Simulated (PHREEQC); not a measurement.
Part of a PHREEQC output (ion-association model, wateq4f.dat) (species under 1e-09 mol/kgw left out):

```
Initial solution 1.

-----------------------------Solution composition------------------------------

	Elements           Molality       Moles

	Al                4.200e-02   4.200e-02
	Cl                2.200e-02   2.200e-02
	Cu(2)             1.100e-02   1.100e-02
	Na                9.200e-05   9.200e-05
	S(6)              6.305e-02   6.305e-02

----------------------------Description of solution----------------------------

                                       pH  =   3.911      Charge balance
                                       pe  =   4.000
                        Activity of water  =   0.998
                 Ionic strength (mol/kgw)  =   1.084e-01
                       Mass of water (kg)  =   1.000e+00
                 Total alkalinity (eq/kg)  =  -7.908e-11
                       Temperature (°C)  =  25.00
                  Electrical balance (eq)  =  -2.865e-10
 Percent error, 100*(Cat-|An|)/(Cat+|An|)  =  -0.00
                               Iterations  =  12
                                  Total H  = 1.110129e+02
                                  Total O  = 5.575865e+01

----------------------------Distribution of species----------------------------

                                               Log       Log       Log    mole V
   Species          Molality    Activity  Molality  Activity     Gamma  cm³/mol

   H+              1.493e-04   1.228e-04    -3.826    -3.911    -0.085      0.00
   H2O             5.551e+01   9.984e-01     1.744    -0.001     0.000     18.07
Al            4.200e-02
   AlSO4+          2.932e-02   2.260e-02    -1.533    -1.646    -0.113     (0)
   Al+3            6.410e-03   1.099e-03    -2.193    -2.959    -0.766     (0)
   Al(SO4)2-       6.029e-03   4.648e-03    -2.220    -2.333    -0.113     (0)
   AlOH+2          2.358e-04   8.880e-05    -3.628    -4.052    -0.424     (0)
   Al(OH)2+        7.226e-06   5.661e-06    -5.141    -5.247    -0.106     (0)
   AlHSO4+2        6.760e-07   2.460e-07    -6.170    -6.609    -0.439     (0)
   Al(OH)3         6.617e-09   6.785e-09    -8.179    -8.168     0.011     (0)
Cl            2.200e-02
   Cl-             2.183e-02   1.656e-02    -1.661    -1.781    -0.120     (0)
   CuCl+           1.643e-04   1.254e-04    -3.784    -3.902    -0.117     (0)
   CuCl2           1.087e-06   1.115e-06    -5.964    -5.953     0.011     (0)
Cu(2)         1.100e-02
   Cu+2            7.190e-03   2.814e-03    -2.143    -2.551    -0.407     (0)
   CuSO4           3.645e-03   3.737e-03    -2.438    -2.428     0.011     (0)
   CuCl+           1.643e-04   1.254e-04    -3.784    -3.902    -0.117     (0)
   CuCl2           1.087e-06   1.115e-06    -5.964    -5.953     0.011     (0)
   CuOH+           2.998e-07   2.289e-07    -6.523    -6.640    -0.117     (0)
   Cu2(OH)2+2      6.300e-08   2.293e-08    -7.201    -7.640    -0.439     (0)
   Cu(OH)2         3.794e-09   3.890e-09    -8.421    -8.410     0.011     (0)
Na            9.200e-05
   Na+             8.912e-05   6.932e-05    -4.050    -4.159    -0.109     (0)
   NaSO4-          2.884e-06   2.259e-06    -5.540    -5.646    -0.106     (0)
S(6)          6.305e-02
   AlSO4+          2.932e-02   2.260e-02    -1.533    -1.646    -0.113     (0)
   SO4-2           1.792e-02   6.503e-03    -1.747    -2.187    -0.440     (0)
   Al(SO4)2-       6.029e-03   4.648e-03    -2.220    -2.333    -0.113     (0)
   CuSO4           3.645e-03   3.737e-03    -2.438    -2.428     0.011     (0)
   HSO4-           1.007e-04   7.761e-05    -3.997    -4.110    -0.113     (0)
   NaSO4-          2.884e-06   2.259e-06    -5.540    -5.646    -0.106     (0)
   AlHSO4+2        6.760e-07   2.460e-07    -6.170    -6.609    -0.439     (0)

------------------------------Saturation indices-------------------------------

  Phase               SI** log IAP   log K(298 K,   1 atm)

  Al(OH)3(a)       -2.03      8.77   10.80  Al(OH)3
  Antlerite        -2.49      5.80    8.29  Cu3(OH)4SO4
  Atacamite        -2.49      4.85    7.34  Cu2(OH)3Cl
  Basaluminite      2.38     25.08   22.70  Al4(OH)10SO4
  Boehmite          0.19      8.77    8.58  AlOOH
  Brochantite      -4.27     11.07   15.34  Cu4(OH)6SO4
  Chalcanthite     -2.10     -4.74   -2.64  CuSO4:5H2O
  Cu(OH)2          -3.37      5.27    8.64  Cu(OH)2
  CuOCuSO4        -11.00      0.53   11.53  CuO:CuSO4
  CuSO4            -7.75     -4.74    3.01  CuSO4
  Diaspore          1.89      8.77    6.88  AlOOH
  Gibbsite          0.66      8.77    8.11  Al(OH)3
  H2(g)           -15.82    -18.97   -3.15  H2
  H2O(g)           -1.51     -0.00    1.51  H2O
  Halite           -7.52     -5.94    1.58  NaCl
  Jurbanite         1.99     -1.24   -3.23  AlOHSO4
  Langite          -5.72     11.07   16.79  Cu4(OH)6SO4:H2O
  Melanothallite   -9.84     -6.11    3.73  CuCl2
  Mirabilite       -9.40    -10.51   -1.11  Na2SO4:10H2O
  O2(g)           -51.55    -54.44   -2.89  O2
  Tenorite         -2.35      5.27    7.62  CuO
  Thenardite      -10.33    -10.51   -0.18  Na2SO4

**For a gas, SI = log10(fugacity). Fugacity = pressure * phi / 1 atm.
  For ideal gases, phi = 1.
```

What share of the Na does its main species hold, and what mean charge does dissolved Na carry?

Na+ holds 97 % of the Na; over all its species the charge per Na is 0.94.

No solid was allowed to form. The solution is supersaturated, for example in Basaluminite, Gibbsite (slow to form), so a real one may precipitate; this is no full list. Rows of some solids may be left out of the saturation table. The pe isn't typed and stays at its default of 4, so the indices of metals, sulfur and redox gases mean little.
